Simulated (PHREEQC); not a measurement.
Predominance of Ag at 25 °C: total Ag 1e-08 mol/kgw, S(6) 0.032, in an inert sodium salt; pH is set by adding NaOH or an inert acid, and the ionic strength runs from 0.21 to 0.36 mol/kgw over the map. No CO2 enters from the air. The second axis is pe, inside the stability field of water, with full redox equilibrium; S(-2) is shut off. Solids allowed: Ag2O, Ag2SO4, AgMetal. Others were left out.  Each point names the form that holds most of the Ag.

Model: ion-association model, wateq4f.dat, run in PHREEQC.

**Question.** Which form predominates at each of these points? (1) pH 6, pe 9 (Eh 0.53 V); (2) pH 5, pe 4 (Eh 0.24 V); (3) pH 3, pe 13 (Eh 0.77 V); (4) pH 1, pe 1 (Eh 0.06 V).

**Answer.** (1) Ag+; (2) AgMetal (solid); (3) Ag+; (4) AgMetal (solid).

Phases and species missing from the database can't appear, and slow reactions may keep a real system off this map.
